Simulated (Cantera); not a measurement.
Stirred combustor or abatement burner

A perfectly stirred reactor is fed with C₂H₄ : O₂ : N₂ = 1 : 1.88 : 7.05 (molar parts), equivalence ratio 1.6, at 43000 Pa; it is adiabatic with a 375 K inlet, and is followed from long to short residence time, starting on the burning branch (τ in s: 0.08, 0.042, 0.022, 0.012, 0.0061, 0.0032, 0.0017, 0.00089, 0.00047, 0.00025, 0.00013, 6.8e-05, 3.6e-05).

Model: GRI-Mech 3.0 (53 species, 325 reactions), integrated in Cantera. GRI-Mech 3.0 was tuned for natural gas; its chemistry of ethylene as a main component is partial and can be far from experiment.

```
τ (s)    T (K)    x C₂H₄      x O₂     x CH₂      x NO     x CH₄     x HCN   x H₂O
-------  -----  --------  --------  --------  --------  --------  --------  ------
0.080     2152   3.99e-6  0.000110   9.79e-7  0.000287   5.42e-6   1.52e-5   0.112
0.042     2143   6.52e-6  0.000166   1.53e-6  0.000298   6.30e-6   2.24e-5   0.111
0.022     2133   1.09e-5  0.000250   2.41e-6  0.000303   7.74e-6   3.31e-5   0.111
0.012     2124   1.81e-5  0.000369   3.76e-6  0.000302   1.00e-5   4.80e-5   0.110
0.0061    2115   3.28e-5  0.000583   6.35e-6  0.000296   1.46e-5   7.35e-5   0.110
0.0032    2106   5.97e-5  0.000931   1.07e-5  0.000285   2.22e-5  0.000109   0.110
0.0017    2095  0.000110   0.00153   1.79e-5  0.000266   3.47e-5  0.000153   0.110
0.00089   2079  0.000211   0.00264   3.01e-5  0.000235   5.53e-5  0.000193   0.110
0.00047   2052  0.000414   0.00465   4.90e-5  0.000189   8.65e-5  0.000203   0.111
0.00025   2005  0.000857   0.00850   7.63e-5  0.000129  0.000137  0.000168   0.111
0.00013   1896   0.00227    0.0181  0.000113   5.52e-5  0.000276   9.04e-5   0.108
6.8e-5     375     0.101     0.189    <1e-12    <1e-12    <1e-12    <1e-12  <1e-12
3.6e-5     375     0.101     0.189    <1e-12    <1e-12    <1e-12    <1e-12  <1e-12
```
x: mole fraction; the columns are a selection and need not sum to one.
